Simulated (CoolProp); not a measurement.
A single-stage vapour-compression cycle with the fluid: evaporating at 258.15 K (dew point), condensing at 315.15 K (bubble point), superheat 8 K, subcooling 8 K, compressor efficiency 0.8, no pressure losses. The same conditions are run with several fluids, on thermodynamics alone (safety and materials aside).

Values from CoolProp's reference Helmholtz-energy equation of state of each fluid (R507A: Lemmon 2003; R134a: Tillner-Roth 1994; chlorine: Thol 2021; R245fa: Akasaka 2015; R11: Jacobsen 1992; R1123: Akasaka 2020). Blends and air are pseudo-pure fits.

```tsv
fluid	cooling COP	pressure ratio	discharge temperature (K)	refrigerating effect (kJ/kg)	volumetric capacity (kJ/m³)
R507A	2.65	(withheld)	335.4	112	2090
R134a	2.92	6.54	339.8	149	1190
chlorine	2.95	5.49	433.9	232	1690
R245fa	3.04	(withheld)	330.7	156	(withheld)
R11	3.18	9.19	354.1	157	199
R1123	2.52	4.65	345.2	119	3410
```

Q: Complete the blanks.

A: 
- R507A, pressure ratio: 5.20
- R245fa, pressure ratio: 10.4
- R245fa, volumetric capacity (kJ/m³): 245
